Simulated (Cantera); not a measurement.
# Reactions in the system N-O-Ti

Standard-state values (1 bar) from the NASA 1993 polynomials, evaluated with Cantera. Values are per mole of reaction as written; species without (g) are pure solids or liquids, kept so even where they would boil at 1 bar. TiO: taken at fixed stoichiometry.

2 Ti₂O₃ + N₂O(g) ⇌ N₂(g) + Ti₄O₇

| T (K) | ΔH° (kJ) | ΔS° (J/K) | ΔG° (kJ) | log10 K |
|---|---|---|---|---|
| 300 | -444.5 | 15.3 | -449.1 | 78.20 |
| 1698 | -471.7 | -17.5 | -442.0 | 13.60 |
| 1748 | -472.6 | -18.0 | -441.2 | 13.18 |
| 1798 | -473.3 | -18.4 | -440.2 | 12.79 |
| 1848 | -474.1 | -18.8 | -439.3 | 12.42 |
| 1898 | -474.9 | -19.2 | -438.4 | 12.06 |
| 1948 | -475.6 | -19.6 | -437.4 | 11.73 |

TiO + 3 TiO₂ ⇌ Ti₄O₇

| T (K) | ΔH° (kJ) | ΔS° (J/K) | ΔG° (kJ) | log10 K |
|---|---|---|---|---|
| 300 | -27.6 | 13.1 | -31.5 | 5.49 |
| 1698 | -18.7 | 25.3 | -61.7 | 1.90 |
| 1748 | -18.4 | 25.5 | -63.0 | 1.88 |
| 1798 | -18.1 | 25.7 | -64.3 | 1.87 |
| 1848 | -17.8 | 25.8 | -65.6 | 1.85 |
| 1898 | -17.6 | 26.0 | -66.9 | 1.84 |
| 1948 | -17.4 | 26.1 | -68.2 | 1.83 |
